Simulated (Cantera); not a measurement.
What does this Cantera script print?

```python
import numpy as np
import cantera as ct

gas_names = [...]  # 113 gases of nasa_gas.yaml made of C, F, H, Si
cond_names = """
    C(gr) C6H6(L) C7H8(L) C8H18(L),n-octa Si(cr) Si(L) SiC(b)
""".split()


# ... load() reads the species with a 1 bar reference pressure and builds the phases ...
atoms = {
    'SiF4': {'Si': 1, 'F': 4},
    'C3H8': {'C': 3, 'H': 8},
    'H2': {'H': 2},
}
top_T = {'C(gr)': 4500, 'SiC(b)': 3050}  # K; cautious upper limits of use, not melting points


# ... equilibrate(T, P, feed) seeds the gas with the atoms and calls Mixture.equilibrate('TP', solver="gibbs", rtol=1e-10, max_steps=50000) ...
results = []
P = 5900  # Pa
for T in [1175, 1325, 1475, 1625, 1775, 1925, 2075, 2225, 2375, 2525]:
    for m in [0.1, 0.21, 0.31, 0.42, 0.53, 0.63, 0.74]:
        feed = {'SiF4': 1, 'C3H8': m, 'H2': 520}  # mol
        mix = equilibrate(T, P, feed)
        results.append((T, P, feed, dict(zip(mix.species_names, mix.species_moles))))

for T, P, feed, n in results:
    print(f"{T:7g} {feed['C3H8']:10.4g}  " + (" + ".join(c for c in cond_names if n.get(c, 0) > 1e-12) or "gas only"))
```

Result:

```
   1175        0.1  SiC(b)
   1175       0.21  C(gr) + SiC(b)
   1175       0.31  C(gr) + SiC(b)
   1175       0.42  C(gr) + SiC(b)
   1175       0.53  C(gr) + SiC(b)
   1175       0.63  C(gr) + SiC(b)
   1175       0.74  C(gr) + SiC(b)
   1325        0.1  SiC(b)
   1325       0.21  C(gr) + SiC(b)
   1325       0.31  C(gr) + SiC(b)
   1325       0.42  C(gr) + SiC(b)
   1325       0.53  C(gr) + SiC(b)
   1325       0.63  C(gr) + SiC(b)
   1325       0.74  C(gr) + SiC(b)
   1475        0.1  SiC(b)
   1475       0.21  C(gr) + SiC(b)
   1475       0.31  C(gr) + SiC(b)
   1475       0.42  C(gr) + SiC(b)
   1475       0.53  C(gr) + SiC(b)
   1475       0.63  C(gr) + SiC(b)
   1475       0.74  C(gr) + SiC(b)
   1625        0.1  SiC(b)
   1625       0.21  SiC(b)
   1625       0.31  C(gr) + SiC(b)
   1625       0.42  C(gr) + SiC(b)
   1625       0.53  C(gr) + SiC(b)
   1625       0.63  C(gr) + SiC(b)
   1625       0.74  C(gr) + SiC(b)
   1775        0.1  SiC(b)
   1775       0.21  SiC(b)
   1775       0.31  SiC(b)
   1775       0.42  C(gr) + SiC(b)
   1775       0.53  C(gr) + SiC(b)
   1775       0.63  C(gr) + SiC(b)
   1775       0.74  C(gr) + SiC(b)
   1925        0.1  SiC(b)
   1925       0.21  SiC(b)
   1925       0.31  SiC(b)
   1925       0.42  SiC(b)
   1925       0.53  C(gr) + SiC(b)
   1925       0.63  C(gr) + SiC(b)
   1925       0.74  C(gr) + SiC(b)
   2075        0.1  SiC(b)
   2075       0.21  SiC(b)
   2075       0.31  SiC(b)
   2075       0.42  SiC(b)
   2075       0.53  SiC(b)
   2075       0.63  SiC(b)
   2075       0.74  C(gr) + SiC(b)
   2225        0.1  gas only
   2225       0.21  gas only
   2225       0.31  gas only
   2225       0.42  gas only
   2225       0.53  gas only
   2225       0.63  gas only
   2225       0.74  gas only
   2375        0.1  gas only
   2375       0.21  gas only
   2375       0.31  gas only
   2375       0.42  gas only
   2375       0.53  gas only
   2375       0.63  gas only
   2375       0.74  gas only
   2525        0.1  gas only
   2525       0.21  gas only
   2525       0.31  gas only
   2525       0.42  gas only
   2525       0.53  gas only
   2525       0.63  gas only
   2525       0.74  gas only
```

Cantera equilibrium calculation (NASA polynomials, part measured and part estimated; ideal gas, pure solids and liquids). The tables' values for SiF2, SiF3 are old estimates.
